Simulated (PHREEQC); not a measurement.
PHREEQC input (ion-association model, wateq4f.dat):

```
SOLUTION 1
  temp 20
  units mol/kgw
  pH 7 charge
  F 0.15638
  K 0.0053
  Si 0.00018
  N(-3) 0.00036
END
```

Output:

```
Initial solution 1.

-----------------------------Solution composition------------------------------

	Elements           Molality       Moles

	F                 1.564e-01   1.564e-01
	K                 5.300e-03   5.300e-03
	N(-3)             3.600e-04   3.600e-04
	Si                1.800e-04   1.800e-04

----------------------------Description of solution----------------------------

                                       pH  =   2.137      Charge balance
                                       pe  =   4.000
                        Activity of water  =   0.998
                 Ionic strength (mol/kgw)  =   1.392e-02
                       Mass of water (kg)  =   1.000e+00
                 Total alkalinity (eq/kg)  =  -1.507e-01
                       Temperature (°C)  =  20.00
                  Electrical balance (eq)  =  -1.418e-16
 Percent error, 100*(Cat-|An|)/(Cat+|An|)  =  -0.00
                               Iterations  =  19
                                  Total H  = 1.111639e+02
                                  Total O  = 5.550622e+01

----------------------------Distribution of species----------------------------

                                               Log       Log       Log    mole V
   Species          Molality    Activity  Molality  Activity     Gamma  cm³/mol

   H+              8.081e-03   7.298e-03    -2.093    -2.137    -0.044      0.00
   OH-             1.047e-12   9.280e-13   -11.980   -12.032    -0.053     (0)
   H2O             5.551e+01   9.976e-01     1.744    -0.001     0.000     18.05
F             1.564e-01
   HF              8.905e-02   8.934e-02    -1.050    -1.049     0.001     (0)
   H2F2            2.478e-02   2.486e-02    -1.606    -1.605     0.001     (0)
   F-              1.007e-02   8.923e-03    -1.997    -2.049    -0.053     (0)
   HF2-            3.311e-03   2.933e-03    -2.480    -2.533    -0.053     (0)
   SiF6-2          1.800e-04   1.136e-04    -3.745    -3.945    -0.200     (0)
H(0)          7.908e-16
   H2              3.954e-16   3.967e-16   -15.403   -15.402     0.001     (0)
K             5.300e-03
   K+              5.300e-03   4.698e-03    -2.276    -2.328    -0.052     (0)
N(-3)         3.600e-04
   NH4+            3.600e-04   3.199e-04    -3.444    -3.495    -0.051     (0)
   NH3             1.744e-11   1.744e-11   -10.758   -10.758     0.000     (0)
O(0)          0.000e+00
   O2              0.000e+00   0.000e+00   -63.221   -63.220     0.001     (0)
Si            1.800e-04
   SiF6-2          1.800e-04   1.136e-04    -3.745    -3.945    -0.200     (0)
   H4SiO4          3.240e-14   3.250e-14   -13.489   -13.488     0.001     (0)
   H3SiO4-         6.180e-22   5.487e-22   -21.209   -21.261    -0.052     (0)
   H2SiO4-2        5.761e-33   3.657e-33   -32.239   -32.437    -0.197     (0)

------------------------------Saturation indices-------------------------------

  Phase               SI** log IAP   log K(293 K,   1 atm)

  Chalcedony       -9.88    -13.49   -3.61  SiO2
  Cristobalite     -9.83    -13.49   -3.66  SiO2
  H2(g)           -12.27    -15.40   -3.13  H2
  H2O(g)           -1.64     -0.00    1.64  H2O
  NH3(g)          -12.63    -10.76    1.87  NH3
  O2(g)           -60.37    -63.22   -2.85  O2
  Quartz           -9.43    -13.49   -4.06  SiO2
  Silicagel       -10.41    -13.49   -3.07  SiO2
  SiO2(a)         -10.73    -13.49   -2.75  SiO2

**For a gas, SI = log10(fugacity). Fugacity = pressure * phi / 1 atm.
  For ideal gases, phi = 1.
```

Precipitation was switched off in this run. wateq4f.dat counts part of the HF as a dimer, H2F2, which phreeqc.dat doesn't know; its constant is uncertain. SiF6-2 is the database's only silicon fluoride. Rows of some solids may be left out of the saturation table. The pe isn't typed and stays at its default of 4, so the indices of metals, sulfur and redox gases mean little.
